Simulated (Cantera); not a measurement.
Input (Python, Cantera) and output of one run.

```python
import numpy as np
import cantera as ct

gas_names = """
    C CH CH2 CH3 CH2OH CH3O CH4 CH3OH CN CO CO2 COOH C2 C2H CHCO,ketyl C2H2,acetylene C2H2,vinylidene
    CH2CO,ketene C2H3,vinyl CH3CN CH3CO,acetyl C2H4 C2H4O,ethylen CH3CHO,ethanal CH3COOH (HCOOH)2 C2H5
    C2H6 CH3OCH3 C2H5OH CCN CNC C2N2 C2O C3 C3H3,propargyl C3H4,allene C3H4,propyne C3H4,cyclo-
    C3H5,allyl C3H6,propylene C3H6,cyclo- C3H6O C3H7,n-propyl C3H7,i-propyl C3H8 C3H8O,1propanol
    C3H8O,2propanol C3O2 C4 C4H2 C4H4,1,3-cyclo- C4H6,butadiene C4H6,2-butyne C4H6,cyclo- C4H8,1-butene
    C4H8,cis2-buten C4H8,tr2-butene C4H8,isobutene C4H8,cyclo- (CH3COOH)2 C4H9,n-butyl C4H9,i-butyl
    C4H9,s-butyl C4H9,t-butyl C4H10,isobutane C4H10,n-butane C4N2 C5 C5H6,1,3cyclo- C5H8,cyclo-
    C5H10,1-pentene C5H10,cyclo- C5H11,pentyl C5H11,t-pentyl C5H12,n-pentane C5H12,i-pentane
    CH3C(CH3)2CH3 C6H2 C6H5,phenyl C6H5O,phenoxy C6H6 C6H5OH,phenol C6H10,cyclo- C6H12,1-hexene
    C6H12,cyclo- C6H13,n-hexyl C7H7,benzyl C7H8 C7H8O,cresol C7H14,1-heptene C7H15,n-heptyl
    C7H16,n-heptane C8H8,styrene C8H10,ethylbenz C8H16,1-octene C8H17,n-octyl C8H18,isooctane
    C8H18,n-octane C9H19,n-nonyl C10H8,naphthale C10H21,n-decyl C12H9,o-bipheny C12H10,bipheny H HCN HCO
    HCCN HNC HNCO HNO HNO2 HNO3 HO2 H2 HCHO,formaldehy HCOOH H2O H2O2 N NCO NH NH2 NH3 NH2OH NO NO2 NO3
    N2 N2H2 N2H4 N2O O OH O2 O3
""".split()
cond_names = """
    C(gr) C6H6(L) C7H8(L) C8H18(L),n-octa H2O(s) H2O(L)
""".split()


def load(file, names, dense=False):
    # The tables refer to 1 bar. Condensed volumes are neglected.
    table = {s.name: s for s in ct.Species.list_from_file(file)}
    out = []
    for n in names:
        d = dict(table[n].input_data)
        d["thermo"] = dict(d["thermo"], **{"reference-pressure": 1e5})
        if dense:
            d["equation-of-state"] = {"model": "constant-volume", "density": "1e6 g/cm^3"}
        out.append(ct.Species.from_dict(d))
    return out


gas = ct.Solution(thermo="ideal-gas", species=load("nasa_gas.yaml", gas_names))
cond = {s.name: ct.Solution(thermo="fixed-stoichiometry", species=[s], name=s.name)
        for s in load("nasa_condensed.yaml", cond_names, dense=True)}
atoms = {
    'C2H4': {'C': 2, 'H': 4},
    'O2': {'O': 2},
    'N2': {'N': 2},
}
top_T = {'C(gr)': 4500}  # K; cautious upper limits of use, not melting points


def equilibrate(T, P, feed):
    n = {}
    for name, mol in feed.items():
        for a, k in atoms[name].items():
            n[a] = n.get(a, 0.0) + k * mol
    gas.TPX = T, P, n
    mass = sum(n.values()) * gas.mean_molecular_weight
    gas.equilibrate("TP")
    valid = [c for c in cond.values() if c.min_temp <= T <= top_T.get(c.name, c.max_temp)]
    mix = ct.Mixture([(gas, mass / gas.mean_molecular_weight)] + [(c, 0.0) for c in valid])
    mix.T, mix.P = T, P
    mix.equilibrate("TP", solver="vcs", rtol=1e-11, max_steps=5000)
    return mix


results = []
feed = {'C2H4': 1, 'O2': 0.6, 'N2': 21}  # mol
P = 110000  # Pa
for T in [950, 1050, 1150, 1250, 1350, 1450, 1550, 1650, 1750]:
    mix = equilibrate(T, P, feed)
    results.append((T, P, feed, dict(zip(mix.species_names, mix.species_moles))))

top = {s: max(r[3][s] / sum(r[3][g] for g in gas_names) for r in results) for s in gas_names}
cols = sorted((s for s in top if top[s] > 1e-06), key=lambda s: -top[s])[:6]
seen = [c for c in cond_names if any(r[3].get(c, 0) > 1e-12 for r in results)]
print("log10 of partial pressures in bar; condensed amounts in mol")
print(f"{'T/K':>10s}" + "".join(f"{s[:9]:>10s}" for s in cols + seen))
for T, P, feed, n in results:
    ng = sum(n[g] for g in gas_names)
    print(f"{T:10.4g}" + "".join(f"{np.log10(max(n[s] / ng * P / 1e5, 1e-99)):10.3f}" for s in cols)
          + "".join(f"{n.get(c, 0):10.4g}" for c in seen))
```

Result:

```
log10 of partial pressures in bar; condensed amounts in mol
       T/K        N2        H2        CO       H2O       CO2       HCN     C(gr)
       950    -0.017    -1.068    -1.350    -2.447    -2.476    -6.194    0.9242
      1050    -0.019    -1.049    -1.279    -3.069    -3.228    -5.488    0.8216
      1150    -0.020    -1.044    -1.267    -3.640    -3.937    -4.911    0.8031
      1250    -0.020    -1.043    -1.264    -4.129    -4.545    -4.428    0.7994
      1350    -0.020    -1.042    -1.264    -4.548    -5.062    -4.018    0.7976
      1450    -0.020    -1.042    -1.263    -4.909    -5.506    -3.666    0.7949
      1550    -0.020    -1.043    -1.263    -5.223    -5.890    -3.359    0.7899
      1650    -0.020    -1.044    -1.263    -5.498    -6.225    -3.091    0.7813
      1750    -0.021    -1.045    -1.263    -5.743    -6.519    -2.854    0.7676
```

Equilibrium computed with Cantera from the NASA thermochemical tables; the gas is ideal and each condensed phase is pure.
